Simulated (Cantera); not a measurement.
What does this Cantera script print?

```python
import numpy as np
import cantera as ct

gas_names = """
    C CCL CCLF3 CCL2 CCL2F2 CCL3 CCL3F CCL4 CF CF2 CF3 CF4 CH CHCL CHCLF2 CHCL2F CHCL3 CHF3 CH2 CH2CLF
    CH2CL2 CH2F2 CH3 CH3CL CH3F CH4 C2 C2CL2 C2CL4 C2CL6 C2F2 C2F4 C2H C2HCL C2HF C2H2,acetylene
    C2H2,vinylidene C2H3,vinyl C2H4 C2H5 C2H6 C3 C3H3,propargyl C3H4,allene C3H4,propyne C3H4,cyclo-
    C3H5,allyl C3H6,propylene C3H6,cyclo- C3H7,n-propyl C3H7,i-propyl C3H8 C4 C4H2 C4H4,1,3-cyclo-
    C4H6,butadiene C4H6,2-butyne C4H6,cyclo- C4H8,1-butene C4H8,cis2-buten C4H8,tr2-butene
    C4H8,isobutene C4H8,cyclo- C4H9,n-butyl C4H9,i-butyl C4H9,s-butyl C4H9,t-butyl C4H10,isobutane
    C4H10,n-butane C5 C5H6,1,3cyclo- C5H8,cyclo- C5H10,1-pentene C5H10,cyclo- C5H11,pentyl
    C5H11,t-pentyl C5H12,n-pentane C5H12,i-pentane CH3C(CH3)2CH3 C6H2 C6H5,phenyl C6H6 C6H10,cyclo-
    C6H12,1-hexene C6H12,cyclo- C6H13,n-hexyl C7H7,benzyl C7H8 C7H14,1-heptene C7H15,n-heptyl
    C7H16,n-heptane C8H8,styrene C8H10,ethylbenz C8H16,1-octene C8H17,n-octyl C8H18,isooctane
    C8H18,n-octane C9H19,n-nonyl C10H8,naphthale C10H21,n-decyl C12H9,o-bipheny C12H10,bipheny CL CLF
    CLF3 CL2 F F2 H HCL HF H2 H2F2 H3F3 H4F4 H5F5 H6F6 H7F7
""".split()
cond_names = """
    C(gr) C6H6(L) C7H8(L) C8H18(L),n-octa
""".split()


def load(file, names, dense=False):
    # The tables refer to 1 bar. Condensed volumes are neglected.
    table = {s.name: s for s in ct.Species.list_from_file(file)}
    out = []
    for n in names:
        d = dict(table[n].input_data)
        d["thermo"] = dict(d["thermo"], **{"reference-pressure": 1e5})
        if dense:
            d["equation-of-state"] = {"model": "constant-volume", "density": "1e6 g/cm^3"}
        out.append(ct.Species.from_dict(d))
    return out


gas = ct.Solution(thermo="ideal-gas", species=load("nasa_gas.yaml", gas_names))
cond = {s.name: ct.Solution(thermo="fixed-stoichiometry", species=[s], name=s.name)
        for s in load("nasa_condensed.yaml", cond_names, dense=True)}
atoms = {
    'CH2F2': {'C': 1, 'H': 2, 'F': 2},
    'HCl': {'H': 1, 'CL': 1},
    'H2': {'H': 2},
}
top_T = {'C(gr)': 4500}  # K; cautious upper limits of use, not melting points


def equilibrate(T, P, feed):
    n = {}
    for name, mol in feed.items():
        for a, k in atoms[name].items():
            n[a] = n.get(a, 0.0) + k * mol
    gas.TPX = T, P, n
    mass = sum(n.values()) * gas.mean_molecular_weight
    gas.equilibrate("TP")
    valid = [c for c in cond.values() if c.min_temp <= T <= top_T.get(c.name, c.max_temp)]
    mix = ct.Mixture([(gas, mass / gas.mean_molecular_weight)] + [(c, 0.0) for c in valid])
    mix.T, mix.P = T, P
    mix.equilibrate("TP", solver="vcs", rtol=1e-11, max_steps=5000)
    return mix


results = []
feed = {'CH2F2': 1, 'HCl': 2.9, 'H2': 0.067}  # mol
for P in [1, 6.8, 46, 320, 2200, 15000, 100000]:
    for T in [2875, 2900, 2925, 2950, 2975, 3000, 3025, 3050, 3075, 3100, 3125, 3150, 3175]:
        mix = equilibrate(T, P, feed)
        results.append((T, P, feed, dict(zip(mix.species_names, mix.species_moles))))

for T, P, feed, n in results:
    print(f"{T:7g} {P:10.4g}  " + (" + ".join(c for c in cond_names if n.get(c, 0) > 1e-12) or "gas only"))
```

It prints:

```
   2875          1  gas only
   2900          1  gas only
   2925          1  gas only
   2950          1  gas only
   2975          1  gas only
   3000          1  gas only
   3025          1  gas only
   3050          1  gas only
   3075          1  gas only
   3100          1  gas only
   3125          1  gas only
   3150          1  gas only
   3175          1  gas only
   2875        6.8  gas only
   2900        6.8  gas only
   2925        6.8  gas only
   2950        6.8  gas only
   2975        6.8  gas only
   3000        6.8  gas only
   3025        6.8  gas only
   3050        6.8  gas only
   3075        6.8  gas only
   3100        6.8  gas only
   3125        6.8  gas only
   3150        6.8  gas only
   3175        6.8  gas only
   2875         46  gas only
   2900         46  gas only
   2925         46  gas only
   2950         46  gas only
   2975         46  gas only
   3000         46  gas only
   3025         46  gas only
   3050         46  gas only
   3075         46  gas only
   3100         46  gas only
   3125         46  gas only
   3150         46  gas only
   3175         46  gas only
   2875        320  C(gr)
   2900        320  C(gr)
   2925        320  gas only
   2950        320  gas only
   2975        320  gas only
   3000        320  gas only
   3025        320  gas only
   3050        320  gas only
   3075        320  gas only
   3100        320  gas only
   3125        320  gas only
   3150        320  gas only
   3175        320  gas only
   2875       2200  C(gr)
   2900       2200  C(gr)
   2925       2200  C(gr)
   2950       2200  C(gr)
   2975       2200  C(gr)
   3000       2200  C(gr)
   3025       2200  C(gr)
   3050       2200  C(gr)
   3075       2200  C(gr)
   3100       2200  gas only
   3125       2200  gas only
   3150       2200  gas only
   3175       2200  gas only
   2875    1.5e+04  C(gr)
   2900    1.5e+04  C(gr)
   2925    1.5e+04  C(gr)
   2950    1.5e+04  C(gr)
   2975    1.5e+04  C(gr)
   3000    1.5e+04  C(gr)
   3025    1.5e+04  C(gr)
   3050    1.5e+04  C(gr)
   3075    1.5e+04  C(gr)
   3100    1.5e+04  C(gr)
   3125    1.5e+04  C(gr)
   3150    1.5e+04  C(gr)
   3175    1.5e+04  C(gr)
   2875      1e+05  C(gr)
   2900      1e+05  C(gr)
   2925      1e+05  C(gr)
   2950      1e+05  C(gr)
   2975      1e+05  C(gr)
   3000      1e+05  C(gr)
   3025      1e+05  C(gr)
   3050      1e+05  C(gr)
   3075      1e+05  C(gr)
   3100      1e+05  C(gr)
   3125      1e+05  C(gr)
   3150      1e+05  C(gr)
   3175      1e+05  C(gr)
```

Cantera equilibrium calculation (NASA polynomials, part measured and part estimated; ideal gas, pure solids and liquids).
